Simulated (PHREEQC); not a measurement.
Copper plating or etch bath: an equilibrium model

A solution holds 0.031 mol Cu(NO3)2, 0.2 mol H2SO4 and 0.15 mol Na2SO4 per kg of water, at 15 °C. Closed to the air; pH follows from the charge balance.

Computed with PHREEQC (ion-association model, wateq4f.dat).

Give the saturation index SI = log(IAP/K) of Chalcanthite (CuSO4:5H2O), Mirabilite (Na2SO4:10H2O), before anything precipitates. Which could form?

Chalcanthite -1.49; Mirabilite -1.67. All of them are undersaturated. (pH 0.90.)
